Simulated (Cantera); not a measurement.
Input (Python, Cantera) and output of one run.

```python
import numpy as np
import cantera as ct

gas_names = """
    F FO FO2 F2 F2O FS2F,fluorodisu O O2 O3 S SF SF2 SF3 SF4 SF5 SF6 SO SOF2 SO2 SO2F2 SO3 S2
    S2F2,thiothiony S2O S8
""".split()
cond_names = """
    S(cr1) S(cr2) S(L)
""".split()


# ... load() reads the species with a 1 bar reference pressure and builds the phases ...
atoms = {
    'SF6': {'S': 1, 'F': 6},
    'SO2': {'S': 1, 'O': 2},
    'O2': {'O': 2},
}
top_T = {}  # K; cautious upper limits of use, not melting points


# ... equilibrate(T, P, feed) seeds the gas with the atoms and calls Mixture.equilibrate('TP', solver="vcs", rtol=1e-11, max_steps=5000) ...
results = []
feed = {'SF6': 1, 'SO2': 0.46, 'O2': 0.056}  # mol
P = 1000  # Pa
for T in [2123, 2273, 2423, 2573, 2723, 2873, 3023, 3173, 3323, 3473]:
    mix = equilibrate(T, P, feed)
    results.append((T, P, feed, dict(zip(mix.species_names, mix.species_moles))))

top = {s: max(r[3][s] / sum(r[3][g] for g in gas_names) for r in results) for s in gas_names}
cols = sorted((s for s in top if top[s] > 1e-06), key=lambda s: -top[s])[:7]
seen = [c for c in cond_names if any(r[3].get(c, 0) > 1e-12 for r in results)]
print("log10 of partial pressures in bar; condensed amounts in mol")
print(f"{'T/K':>10s}" + "".join(f"{s[:9]:>10s}" for s in cols + seen))
for T, P, feed, n in results:
    ng = sum(n[g] for g in gas_names)
    print(f"{T:10.4g}" + "".join(f"{np.log10(max(n[s] / ng * P / 1e5, 1e-99)):10.3f}" for s in cols)
          + "".join(f"{n.get(c, 0):10.4g}" for c in seen))
```

Output:

```
log10 of partial pressures in bar; condensed amounts in mol
       T/K         F         S         O        SO       SF2       SO2        SF
      2123    -2.112    -4.209    -5.911    -3.449    -3.093    -3.200    -3.598
      2273    -2.093    -3.659    -5.376    -3.229    -3.718    -3.348    -3.602
      2423    -2.090    -3.379    -4.801    -3.133    -4.500    -3.471    -3.824
      2573    -2.094    -3.213    -4.255    -3.092    -5.284    -3.584    -4.108
      2723    -2.101    -3.099    -3.776    -3.097    -6.024    -3.734    -4.398
      2873    -2.112    -2.996    -3.411    -3.165    -6.697    -3.995    -4.664
      3023    -2.125    -2.903    -3.173    -3.317    -7.310    -4.413    -4.907
      3173    -2.137    -2.837    -3.039    -3.554    -7.883    -4.973    -5.144
      3323    -2.144    -2.800    -2.973    -3.848    -8.421    -5.616    -5.380
      3473    -2.147    -2.781    -2.942    -4.163    -8.923    -6.280    -5.610
```

Equilibrium computed with Cantera from the NASA thermochemical tables; the gas is ideal and each condensed phase is pure. The tables' values for SOF2, S2F2 (SSF2), SF3, FS2F (FSSF) are old estimates; treat these amounts as uncertain.
